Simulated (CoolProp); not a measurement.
A simple Rankine cycle with CF3OCH3 (HFE-143m): condensing at 320.15 K, boiler at 2.76 MPa, turbine inlet 419 K, turbine efficiency 0.85, pump efficiency 0.8, no recuperator. Each further row changes one setting.

Values from CoolProp's reference Helmholtz-energy equation of state, Akasaka 2012.

```tsv
case	thermal efficiency (%)	net work (kJ/kg)	heat in (kJ/kg)	turbine exit temperature (K)	volume ratio over the turbine
as stated	8.3	20.9	251	383.1	2.75
condensing temperature 312.15 K	9.7	25.7	264	376.5	3.38
boiler pressure 1.93 MPa	5.5	14.5	262	397.8	1.86
turbine efficiency 0.75	7.2	18.2	251	385.4	2.78
```
